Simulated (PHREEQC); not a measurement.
PHREEQC input (ion-association model, wateq4f.dat):

```
SOLUTION_MASTER_SPECIES
  Tma  Tma+  0  Tma  74.145  # tetramethylammonium, taken as a free cation
SOLUTION_SPECIES
  Tma+ = Tma+
    -log_k 0
    -gamma 4.0 0
SOLUTION 1
  temp 25
  units mol/kgw
  pH 7 charge
  Cl 0.087
  S(6) 0.0489
  Li 0.092
  Na 0.0058
  Tma 0.00091
END
```

Output (species under 1e-12 mol/kgw left out):

```
Initial solution 1.

-----------------------------Solution composition------------------------------

	Elements           Molality       Moles

	Cl                8.700e-02   8.700e-02
	Li                9.200e-02   9.200e-02
	Na                5.800e-03   5.800e-03
	S(6)              4.890e-02   4.890e-02
	Tma               9.100e-04   9.100e-04

----------------------------Description of solution----------------------------

                                       pH  =   1.347      Charge balance
                                       pe  =   4.000
                        Activity of water  =   0.995
                 Ionic strength (mol/kgw)  =   1.689e-01
                       Mass of water (kg)  =   1.000e+00
                 Total alkalinity (eq/kg)  =  -8.609e-02
                       Temperature (°C)  =  25.00
                  Electrical balance (eq)  =   6.994e-16
 Percent error, 100*(Cat-|An|)/(Cat+|An|)  =   0.00
                               Iterations  =   9
                                  Total H  = 1.110985e+02
                                  Total O  = 5.570182e+01

----------------------------Distribution of species----------------------------

                                               Log       Log       Log    mole V
   Species          Molality    Activity  Molality  Activity     Gamma  cm³/mol

   H+              5.587e-02   4.493e-02    -1.253    -1.347    -0.095      0.00
   H2O             5.551e+01   9.951e-01     1.744    -0.002     0.000     18.07
Cl            8.700e-02
   Cl-             8.700e-02   6.305e-02    -1.060    -1.200    -0.140     (0)
Li            9.200e-02
   Li+             8.994e-02   6.889e-02    -1.046    -1.162    -0.116     (0)
   LiSO4-          2.056e-03   1.541e-03    -2.687    -2.812    -0.125     (0)
Na            5.800e-03
   Na+             5.655e-03   4.256e-03    -2.248    -2.371    -0.123     (0)
   NaSO4-          1.445e-04   1.093e-04    -3.840    -3.961    -0.121     (0)
S(6)          4.890e-02
   HSO4-           3.022e-02   2.238e-02    -1.520    -1.650    -0.130     (0)
   SO4-2           1.648e-02   5.124e-03    -1.783    -2.290    -0.507     (0)
   LiSO4-          2.056e-03   1.541e-03    -2.687    -2.812    -0.125     (0)
   NaSO4-          1.445e-04   1.093e-04    -3.840    -3.961    -0.121     (0)
Tma           9.100e-04
   Tma+            9.100e-04   6.652e-04    -3.041    -3.177    -0.136     (0)

------------------------------Saturation indices-------------------------------

  Phase               SI** log IAP   log K(298 K,   1 atm)

  H2(g)           -10.69    -13.84   -3.15  H2
  H2O(g)           -1.51     -0.00    1.51  H2O
  Halite           -5.15     -3.57    1.58  NaCl
  Mirabilite       -5.94     -7.05   -1.11  Na2SO4:10H2O
  O2(g)           -61.80    -64.69   -2.89  O2
  Thenardite       -6.85     -7.03   -0.18  Na2SO4

**For a gas, SI = log10(fugacity). Fugacity = pressure * phi / 1 atm.
  For ideal gases, phi = 1.
```

Precipitation was switched off in this run. Species that the database lacks are ignored. (CH3)4N+ isn't in the database: it is added as a free cation with an ion size of 4 Å. Rows of some solids may be left out of the saturation table. The pe isn't typed and stays at its default of 4, so the indices of metals, sulfur and redox gases mean little.
